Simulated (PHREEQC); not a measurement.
Predominance of As at 25 °C: total As 0.0007 mol/kgw, C(4) 0.0037, S(6) 0.00053, in an inert sodium salt; pH is set by adding NaOH or an inert acid, and the ionic strength runs from 0.016 to 0.16 mol/kgw over the map. No CO2 enters from the air. The second axis is pe, inside the stability field of water, with full redox equilibrium; C(-4) is shut off; S(-2) is shut off. The run lets Arsenolite, As_native precipitate or redissolve, and no other solid.  Each point names the form that holds most of the As.

The numbers come from PHREEQC with the ion-association model, wateq4f.dat.

Problem. At pe = 15.5, how does the predominant form change with pH (grid from 1 to 4, step 1)?

Solution. H3AsO4 (aq) at pH 1 to 2; H2AsO4- at pH 3 to 4.

Problem. At pe = 6.5, how does the predominant form change with pH (grid from 1 to 13, step 1)?

Solution. H3AsO3 (aq) at pH 1 to 2; H2AsO4- at pH 3 to 6; HAsO4-2 at pH 7 to 11; AsO4-3 at pH 12 to 13.

Phases and species missing from the database can't appear, and slow reactions may keep a real system off this map.
